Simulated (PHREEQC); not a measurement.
PHREEQC input (ion-association model, phreeqc.dat):

```
SOLUTION 1
  temp 25
  units mol/kgw
  pH 7 charge
  S(6) 0.28
  Cu(2) 0.28
  B 5.3e-05
END
```

Output (species under 1e-12 mol/kgw left out):

```
Initial solution 1.

-----------------------------Solution composition------------------------------

	Elements           Molality       Moles

	B                 5.300e-05   5.300e-05
	Cu(2)             2.800e-01   2.800e-01
	S(6)              2.800e-01   2.800e-01

----------------------------Description of solution----------------------------

                                       pH  =   4.390      Charge balance
                                       pe  =   4.000
    Specific Conductance (µS/cm,  25°C)  = 17485
                        Density (g/cm³)  =   1.04066
                               Volume (L)  =   1.00388
                        Activity of water  =   0.993
                 Ionic strength (mol/kgw)  =   5.155e-01
                       Mass of water (kg)  =   1.000e+00
                 Total alkalinity (eq/kg)  =  -5.368e-13
                       Temperature (°C)  =  25.00
                  Electrical balance (eq)  =  -2.647e-12
 Percent error, 100*(Cat-|An|)/(Cat+|An|)  =  -0.00
                               Iterations  =  13
                                  Total H  = 1.110130e+02
                                  Total O  = 5.662657e+01

----------------------------Distribution of species----------------------------

                                               Log       Log       Log    mole V
   Species          Molality    Activity  Molality  Activity     Gamma  cm³/mol

   H+              5.338e-05   4.075e-05    -4.273    -4.390    -0.117      0.00
   OH-             3.915e-10   2.466e-10    -9.407    -9.608    -0.201     -2.90
   H2O             5.551e+01   9.930e-01     1.744    -0.003     0.000     18.07
B             5.300e-05
   H3BO3           5.300e-05   5.968e-05    -4.276    -4.224     0.052     39.23
   H2BO3-          1.148e-09   8.427e-10    -8.940    -9.074    -0.134     (0)
Cu(2)         2.800e-01
   CuSO4           1.510e-01   1.701e-01    -0.821    -0.769     0.052     13.09
   Cu+2            1.288e-01   3.187e-02    -0.890    -1.497    -0.606    -25.43
   Cu2(OH)2+2      9.089e-05   2.639e-05    -4.042    -4.579    -0.537     (0)
   CuOH+           1.198e-05   7.766e-06    -4.921    -5.110    -0.188     (0)
   Cu(OH)2         3.511e-07   3.954e-07    -6.455    -6.403     0.052     (0)
S(6)          2.800e-01
   CuSO4           1.510e-01   1.701e-01    -0.821    -0.769     0.052     13.09
   SO4-2           1.288e-01   2.614e-02    -0.890    -1.583    -0.693     17.10
   HSO4-           1.411e-04   1.036e-04    -3.851    -3.985    -0.134     40.88

------------------------------Saturation indices-------------------------------

  Phase               SI** log IAP   log K(298 K,   1 atm)

  H2(g)           -16.83    -19.93   -3.10  H2
  H2O(g)           -1.51     -0.00    1.50  H2O
  O2(g)           -49.63    -52.53   -2.89  O2

**For a gas, SI = log10(fugacity). Fugacity = pressure * phi / 1 atm.
  For ideal gases, phi = 1.
```

No solid was allowed to form. Rows of some solids may be left out of the saturation table. The pe isn't typed and stays at its default of 4, so the indices of metals, sulfur and redox gases mean little.
